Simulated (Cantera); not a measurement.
## Reactions in the system Cr-H-N-O

Source: NASA polynomial tables (part measured, part estimated), evaluated in Cantera. Values are per mole of reaction as written; species without (g) are pure solids or liquids, kept so even where they would boil at 1 bar.

2 CrN + H₂O₂(g) = 2 Cr + N₂O(g) + H₂O(g)

```json
[
 {"T (K)": "1523", "ΔH° (kJ)": "200.5", "ΔS° (J/K)": "128.2", "ΔG° (kJ)": "5.2", "log10 K": "-0.18"},
 {"T (K)": "1573", "ΔH° (kJ)": "200.9", "ΔS° (J/K)": "128.5", "ΔG° (kJ)": "-1.2", "log10 K": "0.04"},
 {"T (K)": "1623", "ΔH° (kJ)": "201.4", "ΔS° (J/K)": "128.8", "ΔG° (kJ)": "-7.6", "log10 K": "0.25"},
 {"T (K)": "1673", "ΔH° (kJ)": "202.0", "ΔS° (J/K)": "129.1", "ΔG° (kJ)": "-14.1", "log10 K": "0.44"},
 {"T (K)": "1723", "ΔH° (kJ)": "202.7", "ΔS° (J/K)": "129.5", "ΔG° (kJ)": "-20.5", "log10 K": "0.62"},
 {"T (K)": "1773", "ΔH° (kJ)": "203.4", "ΔS° (J/K)": "130.0", "ΔG° (kJ)": "-27.0", "log10 K": "0.80"},
 {"T (K)": "1823", "ΔH° (kJ)": "204.2", "ΔS° (J/K)": "130.4", "ΔG° (kJ)": "-33.5", "log10 K": "0.96"},
 {"T (K)": "1873", "ΔH° (kJ)": "205.2", "ΔS° (J/K)": "130.9", "ΔG° (kJ)": "-40.1", "log10 K": "1.12"}
]
```
